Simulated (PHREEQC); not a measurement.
PHREEQC input (Pitzer model, pitzer.dat):

```
SOLUTION 1
  temp 15
  units mol/kgw
  pH 7 charge
  S(6) 0.1202
  Ca 0.0002
  Na 0.24
  Si 3e-06
END
```

Output (species under 1e-10 mol/kgw left out):

```
Initial solution 1.

-----------------------------Solution composition------------------------------

	Elements           Molality       Moles

	Ca                2.000e-04   2.000e-04
	Na                2.400e-01   2.400e-01
	S(6)              1.202e-01   1.202e-01
	Si                3.000e-06   3.000e-06

----------------------------Description of solution----------------------------

                                       pH  =   7.375      Charge balance
                                       pe  =   4.000
    Specific Conductance (µS/cm,  15°C)  = 15371
                        Density (g/cm³)  =   1.01455
                               Volume (L)  =   1.00249
                        Activity of water  =   0.995
                 Ionic strength (mol/kgw)  =   3.608e-01
                       Mass of water (kg)  =   1.000e+00
                 Total alkalinity (eq/kg)  =  -4.506e-16
                       Temperature (°C)  =  15.00
                  Electrical balance (eq)  =  -2.742e-10
 Percent error, 100*(Cat-|An|)/(Cat+|An|)  =  -0.00
                               Iterations  =   9
                         Gamma iterations  =   3
                      Osmotic coefficient  =   0.77479
                         Density of water  =   0.99910
                                  Total H  = 1.110124e+02
                                  Total O  = 5.598703e+01

----------------------------Distribution of species----------------------------

                                                    MacInnes  MacInnes
                                MacInnes       Log       Log       Log    mole V
   Species          Molality    Activity  Molality  Activity     Gamma  cm³/mol

   OH-             1.607e-07   1.071e-07    -6.794    -6.970    -0.176     -3.74
   H+              7.102e-08   4.213e-08    -7.149    -7.375    -0.227      0.00
   H2O             5.551e+01   9.950e-01     1.744    -0.002     0.000     18.03
Ca            2.000e-04
   Ca+2            2.000e-04   2.291e-05    -3.699    -4.640    -0.941    -17.26
Na            2.400e-01
   Na+             2.400e-01   1.537e-01    -0.620    -0.813    -0.194     -1.31
S(6)          1.202e-01
   SO4-2           1.202e-01   2.263e-02    -0.920    -1.645    -0.725     15.84
   HSO4-           1.016e-07   6.912e-08    -6.993    -7.160    -0.167     39.92
Si            3.000e-06
   H4SiO4          2.988e-06   3.015e-06    -5.525    -5.521     0.004     53.05
   H3SiO4-         1.196e-08   7.275e-09    -7.922    -8.138    -0.216     28.13

------------------------------Saturation indices-------------------------------

  Phase               SI** log IAP   log K(288 K,   1 atm)

  Chalcedony       -1.85     -5.52   -3.67  SiO2
  Glauberite       -4.28     -9.56   -5.28  Na2Ca(SO4)2
  Gypsum           -1.69     -6.29   -4.60  CaSO4:2H2O
  H2O(g)           -1.77     -0.00    1.77  H2O
  Mirabilite       -1.59     -3.29   -1.71  Na2SO4:10H2O
  Portlandite     -13.39    -18.58   -5.19  Ca(OH)2
  Quartz           -1.38     -5.52   -4.13  SiO2
  SiO2(a)          -2.76     -5.52   -2.75  SiO2
  Thenardite       -3.02     -3.27   -0.25  Na2SO4

**For a gas, SI = log10(fugacity). Fugacity = pressure * phi / 1 atm.
  For ideal gases, phi = 1.
```

No solid was allowed to form. Rows of some solids may be left out of the saturation table. The pe isn't typed and stays at its default of 4, so the indices of metals, sulfur and redox gases mean little. Solids whose constants lack an enthalpy keep their 25 °C log K in the table.
